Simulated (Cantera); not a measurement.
What does this Cantera script print?

```python
import numpy as np
import cantera as ct

gas_names = [...]  # 123 gases of nasa_gas.yaml made of C, H, O, Si
cond_names = """
    C(gr) C6H6(L) C7H8(L) C8H18(L),n-octa H2O(s) H2O(L) Si(cr) Si(L) SiC(b) SiO2(Lqz) SiO2(hqz) SiO2(L)
""".split()


# ... load() reads the species with a 1 bar reference pressure and builds the phases ...
atoms = {
    'SiC': {'Si': 1, 'C': 1},
    'CO2': {'C': 1, 'O': 2},
    'H2': {'H': 2},
    'O2': {'O': 2},
}
top_T = {'C(gr)': 4500, 'SiC(b)': 3050}  # K; cautious upper limits of use, not melting points


# ... equilibrate(T, P, feed) seeds the gas with the atoms and calls Mixture.equilibrate('TP', solver="vcs", rtol=1e-11, max_steps=5000) ...
results = []
feed = {'SiC': 1, 'CO2': 2.4, 'H2': 1.3, 'O2': 0.058}  # mol
for P in [0.1, 1.5, 22, 320, 4600, 68000, 1000000]:
    for T in [1023, 1048, 1073, 1098, 1123, 1148, 1173, 1198, 1223, 1248, 1273, 1298]:
        mix = equilibrate(T, P, feed)
        results.append((T, P, feed, dict(zip(mix.species_names, mix.species_moles))))

for T, P, feed, n in results:
    print(f"{T:7g} {P:10.4g}  " + (" + ".join(c for c in cond_names if n.get(c, 0) > 1e-12) or "gas only"))
```

Output:

```
   1023        0.1  C(gr) + SiO2(hqz)
   1048        0.1  C(gr) + SiO2(hqz)
   1073        0.1  SiC(b) + SiO2(hqz)
   1098        0.1  SiC(b) + SiO2(hqz)
   1123        0.1  SiC(b) + SiO2(hqz)
   1148        0.1  SiC(b) + SiO2(hqz)
   1173        0.1  SiC(b) + SiO2(hqz)
   1198        0.1  SiC(b) + SiO2(hqz)
   1223        0.1  SiO2(hqz)
   1248        0.1  SiO2(hqz)
   1273        0.1  SiO2(hqz)
   1298        0.1  SiO2(hqz)
   1023        1.5  C(gr) + SiO2(hqz)
   1048        1.5  C(gr) + SiO2(hqz)
   1073        1.5  C(gr) + SiO2(hqz)
   1098        1.5  C(gr) + SiO2(hqz)
   1123        1.5  C(gr) + SiO2(hqz)
   1148        1.5  SiC(b) + SiO2(hqz)
   1173        1.5  SiC(b) + SiO2(hqz)
   1198        1.5  SiC(b) + SiO2(hqz)
   1223        1.5  SiC(b) + SiO2(hqz)
   1248        1.5  SiC(b) + SiO2(hqz)
   1273        1.5  SiC(b) + SiO2(hqz)
   1298        1.5  SiO2(hqz)
   1023         22  C(gr) + SiO2(hqz)
   1048         22  C(gr) + SiO2(hqz)
   1073         22  C(gr) + SiO2(hqz)
   1098         22  C(gr) + SiO2(hqz)
   1123         22  C(gr) + SiO2(hqz)
   1148         22  C(gr) + SiO2(hqz)
   1173         22  C(gr) + SiO2(hqz)
   1198         22  C(gr) + SiO2(hqz)
   1223         22  C(gr) + SiO2(hqz)
   1248         22  SiC(b) + SiO2(hqz)
   1273         22  SiC(b) + SiO2(hqz)
   1298         22  SiC(b) + SiO2(hqz)
   1023        320  C(gr) + SiO2(hqz)
   1048        320  C(gr) + SiO2(hqz)
   1073        320  C(gr) + SiO2(hqz)
   1098        320  C(gr) + SiO2(hqz)
   1123        320  C(gr) + SiO2(hqz)
   1148        320  C(gr) + SiO2(hqz)
   1173        320  C(gr) + SiO2(hqz)
   1198        320  C(gr) + SiO2(hqz)
   1223        320  C(gr) + SiO2(hqz)
   1248        320  C(gr) + SiO2(hqz)
   1273        320  C(gr) + SiO2(hqz)
   1298        320  C(gr) + SiO2(hqz)
   1023       4600  C(gr) + SiO2(hqz)
   1048       4600  C(gr) + SiO2(hqz)
   1073       4600  C(gr) + SiO2(hqz)
   1098       4600  C(gr) + SiO2(hqz)
   1123       4600  C(gr) + SiO2(hqz)
   1148       4600  C(gr) + SiO2(hqz)
   1173       4600  C(gr) + SiO2(hqz)
   1198       4600  C(gr) + SiO2(hqz)
   1223       4600  C(gr) + SiO2(hqz)
   1248       4600  C(gr) + SiO2(hqz)
   1273       4600  C(gr) + SiO2(hqz)
   1298       4600  C(gr) + SiO2(hqz)
   1023    6.8e+04  C(gr) + SiO2(hqz)
   1048    6.8e+04  C(gr) + SiO2(hqz)
   1073    6.8e+04  C(gr) + SiO2(hqz)
   1098    6.8e+04  C(gr) + SiO2(hqz)
   1123    6.8e+04  C(gr) + SiO2(hqz)
   1148    6.8e+04  C(gr) + SiO2(hqz)
   1173    6.8e+04  C(gr) + SiO2(hqz)
   1198    6.8e+04  C(gr) + SiO2(hqz)
   1223    6.8e+04  C(gr) + SiO2(hqz)
   1248    6.8e+04  C(gr) + SiO2(hqz)
   1273    6.8e+04  C(gr) + SiO2(hqz)
   1298    6.8e+04  C(gr) + SiO2(hqz)
   1023      1e+06  C(gr) + SiO2(hqz)
   1048      1e+06  C(gr) + SiO2(hqz)
   1073      1e+06  C(gr) + SiO2(hqz)
   1098      1e+06  C(gr) + SiO2(hqz)
   1123      1e+06  C(gr) + SiO2(hqz)
   1148      1e+06  C(gr) + SiO2(hqz)
   1173      1e+06  C(gr) + SiO2(hqz)
   1198      1e+06  C(gr) + SiO2(hqz)
   1223      1e+06  C(gr) + SiO2(hqz)
   1248      1e+06  C(gr) + SiO2(hqz)
   1273      1e+06  C(gr) + SiO2(hqz)
   1298      1e+06  C(gr) + SiO2(hqz)
```

Method: chemical equilibrium by Gibbs-energy minimisation in Cantera with the NASA 1993 tables (ideal gas, pure condensed phases). Mutual solubility and eutectic melting of coexisting phases are not modelled. The tables hold silica as quartz up to 1696 K and as liquid above; real silica turns to tridymite and cristobalite and melts near 1996 K.
